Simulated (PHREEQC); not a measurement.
Part of a PHREEQC output (ion-association model, phreeqc.dat) (species under 1e-09 mol/kgw left out):

```
Initial solution 1.

-----------------------------Solution composition------------------------------

	Elements           Molality       Moles

	Cl                1.200e-04   1.200e-04
	Fe(2)             3.800e-05   3.800e-05
	N(-3)             6.200e-03   6.200e-03
	S(-2)             6.200e-03   6.200e-03
	S(6)              3.800e-05   3.800e-05

----------------------------Description of solution----------------------------

                                       pH  =   8.015      Charge balance
                                       pe  =   4.000
    Specific Conductance (µS/cm,  25°C)  = 775
                        Density (g/cm³)  =   0.99712
                               Volume (L)  =   1.00322
                        Activity of water  =   1.000
                 Ionic strength (mol/kgw)  =   5.916e-03
                       Mass of water (kg)  =   1.000e+00
                 Total alkalinity (eq/kg)  =   6.080e-03
                       Temperature (°C)  =  25.00
                  Electrical balance (eq)  =  -1.221e-15
 Percent error, 100*(Cat-|An|)/(Cat+|An|)  =  -0.00
                               Iterations  =  11
                                  Total H  = 1.110436e+02
                                  Total O  = 5.550637e+01

---------------------------------Redox couples---------------------------------

	Redox couple             pe  Eh (volts)

	S(-2)/S(6)          -5.0986     -0.3016

----------------------------Distribution of species----------------------------

                                               Log       Log       Log    mole V
   Species          Molality    Activity  Molality  Activity     Gamma  cm³/mol

   OH-             1.139e-06   1.049e-06    -5.943    -5.979    -0.036     -4.06
   H+              1.039e-08   9.651e-09    -7.983    -8.015    -0.032      0.00
   H2O             5.551e+01   9.998e-01     1.744    -0.000     0.000     18.07
Cl            1.200e-04
   Cl-             1.200e-04   1.105e-04    -3.921    -3.957    -0.036     18.12
Fe(2)         3.800e-05
   Fe(HS)2         2.349e-05   2.352e-05    -4.629    -4.628     0.001     (0)
   Fe(HS)3-        1.451e-05   1.337e-05    -4.838    -4.874    -0.036     (0)
   Fe+2            1.327e-09   9.693e-10    -8.877    -9.014    -0.136    -21.99
N(-3)         6.200e-03
   NH4+            5.880e-03   5.401e-03    -2.231    -2.268    -0.037     18.00
   NH3             3.185e-04   3.189e-04    -3.497    -3.496     0.001     24.42
   NH4SO4-         1.973e-06   1.818e-06    -5.705    -5.740    -0.036     37.67
S(-2)         6.200e-03
   HS-             5.670e-03   5.218e-03    -2.246    -2.282    -0.036     20.65
   H2S             4.397e-04   4.403e-04    -3.357    -3.356     0.001     37.16
   Fe(HS)2         2.349e-05   2.352e-05    -4.629    -4.628     0.001     (0)
   Fe(HS)3-        1.451e-05   1.337e-05    -4.838    -4.874    -0.036     (0)
   S-2             9.001e-08   6.531e-08    -7.046    -7.185    -0.139     (0)
S(6)          3.800e-05
   SO4-2           3.603e-05   2.613e-05    -4.443    -4.583    -0.140     14.68
   NH4SO4-         1.973e-06   1.818e-06    -5.705    -5.740    -0.036     37.67

------------------------------Saturation indices-------------------------------

  Phase               SI** log IAP   log K(298 K,   1 atm)

  FeS(ppt)          0.63     -3.28   -3.92  FeS
  H2(g)           -24.08    -27.18   -3.10  H2
  H2O(g)           -1.50     -0.00    1.50  H2O
  H2S(g)           -2.31    -10.30   -7.99  H2S
  Mackinawite       1.37     -3.28   -4.65  FeS
  Melanterite     -11.39    -13.60   -2.21  FeSO4:7H2O
  NH3(g)           -5.29     -3.50    1.80  NH3
  O2(g)           -35.13    -38.02   -2.89  O2
  Pyrite           28.93     10.45  -18.48  FeS2
  Sulfur           15.79     20.67    4.88  S

**For a gas, SI = log10(fugacity). Fugacity = pressure * phi / 1 atm.
  For ideal gases, phi = 1.
```

Question: What share of the S does its main species hold, and what mean charge does dissolved S carry?

Answer: HS- holds 91 % of the S; over all its species the charge per S is -0.92.

This is a speciation only: nothing precipitates in the calculation. The solution is supersaturated, for example in Mackinawite, FeS(ppt), so a real one may precipitate; this is no full list. Species that the database lacks are ignored. Rows of some solids may be left out of the saturation table. The pe isn't typed and stays at its default of 4, so the indices of metals, sulfur and redox gases mean little.
